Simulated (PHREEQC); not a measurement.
A made-up water analysis in mmol/kgw, 25 °C, pH 6.61, pe 10:

```tsv
constituent	mmol/kgw
Na	0.0138
K	0.00291
Ca	0.000682
Mg	0.00673
Cl	0.0123
S(6)	0.00021
Alkalinity (meq/kgw)	0.0181
Ba	0.000356
```

Na is adjusted to close the charge balance.
Valence states are taken as typed.

All values are PHREEQC results (ion-association model, wateq4f.dat), not measurements.

```csv
quantity,before,after
HCO3- (mol/kgw),1.83e-5,1.76e-5
CO2 (mol/kgw),1.00e-5,9.67e-7
CO3-2 (mol/kgw),3.57e-9,3.44e-8
MgHCO3+ (mol/kgw),1.40e-9,1.35e-9
MgSO4 (mol/kgw),3.12e-10,3.12e-10
CaHCO3+ (mol/kgw),1.55e-10,1.49e-10
SI of Barite (BaSO4),-3.18,-3.18
SI of Magnesite (MgCO3),-5.62,-4.63
```

**Question.** Which change was made?
A. pH from 6.61 to 5.61 at the same alkalinity
B. temperature from 25 to 60 °C at the same typed pH
C. Ca from 0.000682 to 0.000341 mmol/kgw
D. pH from 6.61 to 7.61 at the same alkalinity

**Answer.** D, pH from 6.61 to 7.61 at the same alkalinity

Precipitation was switched off in this run.
